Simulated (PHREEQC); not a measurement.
Part of a PHREEQC output (ion-association model, phreeqc.dat) (species under 1e-09 mol/kgw left out):

```
Initial solution 1.

-----------------------------Solution composition------------------------------

	Elements           Molality       Moles

	C(4)              8.600e-04   8.600e-04
	Cl                3.100e-01   3.100e-01
	F                 6.800e-02   6.800e-02
	N(-3)             3.109e-01   3.109e-01
	Tma               6.800e-02   6.800e-02

----------------------------Description of solution----------------------------

                                       pH  =   6.484      Charge balance
                                       pe  =   4.000
    Specific Conductance (µS/cm,  25°C)  = 37203
                        Density (g/cm³)  =   1.00845
                               Volume (L)  =   1.01441
                        Activity of water  =   0.987
                 Ionic strength (mol/kgw)  =   3.786e-01
                       Mass of water (kg)  =   1.000e+00
                 Total alkalinity (eq/kg)  =   8.600e-04
                       Total CO2 (mol/kg)  =   8.600e-04
                       Temperature (°C)  =  25.00
                  Electrical balance (eq)  =  -9.714e-17
 Percent error, 100*(Cat-|An|)/(Cat+|An|)  =  -0.00
                               Iterations  =   5
                                  Total H  = 1.122562e+02
                                  Total O  = 5.550852e+01

----------------------------Distribution of species----------------------------

                                               Log       Log       Log    mole V
   Species          Molality    Activity  Molality  Activity     Gamma  cm³/mol

   H+              4.238e-07   3.280e-07    -6.373    -6.484    -0.111      0.00
   OH-             4.651e-08   3.046e-08    -7.332    -7.516    -0.184     -3.14
   H2O             5.551e+01   9.871e-01     1.744    -0.006     0.000     18.07
C(4)          8.600e-04
   HCO3-           5.791e-04   4.099e-04    -3.237    -3.387    -0.150     26.10
   CO2             2.807e-04   3.062e-04    -3.552    -3.514     0.038     34.43
   CO3-2           2.334e-07   5.861e-08    -6.632    -7.232    -0.600     -2.89
   (CO2)2          1.578e-09   1.721e-09    -8.802    -8.764     0.038     68.87
Cl            3.100e-01
   Cl-             3.100e-01   2.074e-01    -0.509    -0.683    -0.175     18.61
F             6.800e-02
   F-              6.797e-02   4.452e-02    -1.168    -1.351    -0.184     -0.77
   HF              2.007e-05   2.190e-05    -4.697    -4.660     0.038     12.50
   HF2-            5.120e-06   3.740e-06    -5.291    -5.427    -0.136     22.61
N(-3)         3.109e-01
   NH4+            3.106e-01   1.922e-01    -0.508    -0.716    -0.208     18.34
   NH3             3.060e-04   3.339e-04    -3.514    -3.476     0.038     24.42
Tma           6.800e-02
   Tma+            6.800e-02   4.560e-02    -1.167    -1.341    -0.174     (0)

------------------------------Saturation indices-------------------------------

  Phase               SI** log IAP   log K(298 K,   1 atm)

  CO2(g)           -2.05     -3.51   -1.47  CO2
  H2(g)           -21.02    -24.12   -3.10  H2
  H2O(g)           -1.51     -0.01    1.50  H2O
  NH3(g)           -5.27     -3.48    1.80  NH3
  O2(g)           -41.26    -44.15   -2.89  O2

**For a gas, SI = log10(fugacity). Fugacity = pressure * phi / 1 atm.
  For ideal gases, phi = 1.
```

Problem. What share of the C does its main species hold, and what mean charge does dissolved C carry?

Solution. HCO3- holds 67 % of the C; over all its species the charge per C is -0.67.

Precipitation was switched off in this run. (CH3)4N+ isn't in the database: it is added as a free cation with an ion size of 4 Å. Rows of some solids may be left out of the saturation table. The pe isn't typed and stays at its default of 4, so the indices of metals, sulfur and redox gases mean little. The printed conductance leaves out ions that have no diffusion coefficient in the database.
